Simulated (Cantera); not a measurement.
# Fluorocarbon and chlorocarbon gases: CCl₄ + H₂ + HCl

A closed system holds: 1 mol CCl₄, 1.7 mol H₂, 1.9 mol HCl, equilibrated at 2550 K and 750 Torr.

Method: chemical equilibrium by Gibbs-energy minimisation in Cantera with the NASA 1993 tables (ideal gas, pure condensed phases). Candidate condensed phases: C, C₆H₆, C₇H₈, C₈H₁₈; 91 gas species. The numbers say what is thermodynamically allowed, not how fast it happens.

```yaml
x(HCl): 0.839
x(Cl): 0.138
x(H₂): 0.0179
x(H): 0.00418
x(Cl₂): 0.00127
x(C₂H₂ (acetylene)): 0.000238
x(C₂HCl): 0.000138
x(C₂Cl₂): 1.28e-5
x(C₂H): 4.42e-6
n(C(graphite)): 0.995 mol
gas_amount: 6.027 mol
```
